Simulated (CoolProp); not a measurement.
A simple Rankine cycle with R1234ze(Z): condensing at 313.15 K, boiler at 1.24 MPa, turbine inlet 384.1 K, turbine efficiency 0.6, pump efficiency 0.7, no recuperator. Each further row changes one setting.

Model: reference Helmholtz-energy equation of state, Akasaka 2019, in CoolProp.

```csv
case,thermal efficiency (%),net work (kJ/kg),heat in (kJ/kg),turbine exit temperature (K),volume ratio over the turbine
as stated,7.5,18.4,246,345.9,4.61
turbine inlet 404.1 K,7.5,20.2,270,368.3,4.48
condensing temperature 305.15 K,8.5,21.7,257,340.8,5.94
boiler pressure 0.868 MPa,5.9,15.0,255,358.0,3.07
turbine efficiency 0.5,6.1,15.1,246,349.3,4.66
```
